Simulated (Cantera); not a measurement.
Charge: 1 mol CH3SiH3, 1.6 mol HCl, a varied amount of H2, held at 75.0 Torr.

Points: T (K) = 1098, 1198, 1298, 1398, 1498, 1598, 1698, 1798, 1898, 1998, 2098; n(H2) (mol) = 1.6, 5, 8.4, 12, 15, 19, 22.

Cantera's Mixture.equilibrate('TP', solver="vcs", rtol=1e-11, max_steps=5000) on the NASA tables stopped like this:

```
ERROR: FAILURE its = 5001!

*******************************************************************************
CanteraError thrown by MultiPhase::equilibrate:
VCS solver failed. Return code: -1
*******************************************************************************
```

Q: What got this run through?

A: This is not unique; one that fits is The failure is numerical, not chemical. The same input converged with solver="gibbs", rtol=1e-10, max_steps=50000, and the result passed a check of the equilibrium conditions:
```
   1098        1.6  C(gr) + SiC(b)
   1098          5  C(gr) + SiC(b)
   1098        8.4  C(gr) + SiC(b)
   1098         12  SiC(b)
   1098         15  SiC(b)
   1098         19  SiC(b)
   1098         22  SiC(b)
   1198        1.6  C(gr) + SiC(b)
   1198          5  C(gr) + SiC(b)
   1198        8.4  SiC(b)
   1198         12  SiC(b)
   1198         15  SiC(b)
   1198         19  SiC(b)
   1198         22  SiC(b)
   1298        1.6  C(gr) + SiC(b)
   1298          5  C(gr) + SiC(b)
   1298        8.4  SiC(b)
   1298         12  SiC(b)
   1298         15  SiC(b)
   1298         19  SiC(b)
   1298         22  SiC(b)
   1398        1.6  C(gr) + SiC(b)
   1398          5  C(gr) + SiC(b)
   1398        8.4  C(gr) + SiC(b)
   1398         12  SiC(b)
   1398         15  SiC(b)
   1398         19  SiC(b)
   1398         22  SiC(b)
   1498        1.6  C(gr) + SiC(b)
   1498          5  C(gr) + SiC(b)
   1498        8.4  C(gr) + SiC(b)
   1498         12  C(gr) + SiC(b)
   1498         15  SiC(b)
   1498         19  SiC(b)
   1498         22  SiC(b)
   1598        1.6  C(gr) + SiC(b)
   1598          5  C(gr) + SiC(b)
   1598        8.4  C(gr) + SiC(b)
   1598         12  C(gr) + SiC(b)
   1598         15  C(gr) + SiC(b)
   1598         19  SiC(b)
   1598         22  SiC(b)
   1698        1.6  C(gr) + SiC(b)
   1698          5  C(gr) + SiC(b)
   1698        8.4  C(gr) + SiC(b)
   1698         12  C(gr) + SiC(b)
   1698         15  C(gr) + SiC(b)
   1698         19  C(gr) + SiC(b)
   1698         22  SiC(b)
   1798        1.6  C(gr) + SiC(b)
   1798          5  C(gr) + SiC(b)
   1798        8.4  C(gr) + SiC(b)
   1798         12  C(gr) + SiC(b)
   1798         15  C(gr) + SiC(b)
   1798         19  SiC(b)
   1798         22  SiC(b)
   1898        1.6  C(gr) + SiC(b)
   1898          5  C(gr) + SiC(b)
   1898        8.4  C(gr) + SiC(b)
   1898         12  C(gr) + SiC(b)
   1898         15  SiC(b)
   1898         19  SiC(b)
   1898         22  SiC(b)
   1998        1.6  C(gr) + SiC(b)
   1998          5  C(gr) + SiC(b)
   1998        8.4  C(gr) + SiC(b)
   1998         12  SiC(b)
   1998         15  SiC(b)
   1998         19  SiC(b)
   1998         22  SiC(b)
   2098        1.6  C(gr) + SiC(b)
   2098          5  C(gr) + SiC(b)
   2098        8.4  C(gr) + SiC(b)
   2098         12  SiC(b)
   2098         15  SiC(b)
   2098         19  SiC(b)
   2098         22  SiC(b)
```

The gas is ideal and each condensed phase is pure. The feed counts by its element totals alone. The tables' values for SiCl3 are old estimates.
